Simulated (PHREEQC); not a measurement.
Part of a PHREEQC output (ion-association model, wateq4f.dat) (species under 1e-09 mol/kgw left out):

```
Initial solution 1.

-----------------------------Solution composition------------------------------

	Elements           Molality       Moles

	Cs                7.900e-04   7.900e-04
	F                 3.890e-03   3.890e-03

----------------------------Description of solution----------------------------

                                       pH  =   3.075      Charge balance
                                       pe  =   4.000
                        Activity of water  =   1.000
                 Ionic strength (mol/kgw)  =   1.669e-03
                       Mass of water (kg)  =   1.000e+00
                 Total alkalinity (eq/kg)  =  -3.100e-03
                       Temperature (°C)  =  30.00
                  Electrical balance (eq)  =  -3.835e-15
 Percent error, 100*(Cat-|An|)/(Cat+|An|)  =  -0.00
                               Iterations  =   7
                                  Total H  = 1.110155e+02
                                  Total O  = 5.550622e+01

----------------------------Distribution of species----------------------------

                                               Log       Log       Log    mole V
   Species          Molality    Activity  Molality  Activity     Gamma  cm³/mol

   H+              8.794e-04   8.423e-04    -3.056    -3.075    -0.019      0.00
   H2O             5.551e+01   9.999e-01     1.744    -0.000     0.000     18.09
Cs            7.900e-04
   Cs+             7.900e-04   7.545e-04    -3.102    -3.122    -0.020     (0)
F             3.890e-03
   HF              2.185e-03   2.186e-03    -2.660    -2.660     0.000     (0)
   F-              1.655e-03   1.580e-03    -2.781    -2.801    -0.020     (0)
   HF2-            1.439e-05   1.374e-05    -4.842    -4.862    -0.020     (0)
   H2F2            1.038e-05   1.038e-05    -4.984    -4.984     0.000     (0)

------------------------------Saturation indices-------------------------------

  Phase               SI** log IAP   log K(303 K,   1 atm)

  H2(g)           -14.15    -17.32   -3.17  H2
  H2O(g)           -1.38     -0.00    1.38  H2O
  O2(g)           -53.23    -56.15   -2.93  O2

**For a gas, SI = log10(fugacity). Fugacity = pressure * phi / 1 atm.
  For ideal gases, phi = 1.
```

What share of the F does its main species hold, and what mean charge does dissolved F carry?

HF holds 56 % of the F; over all its species the charge per F is -0.43.

No solid was allowed to form. Rows of some solids may be left out of the saturation table. The pe isn't typed and stays at its default of 4, so the indices of metals, sulfur and redox gases mean little.
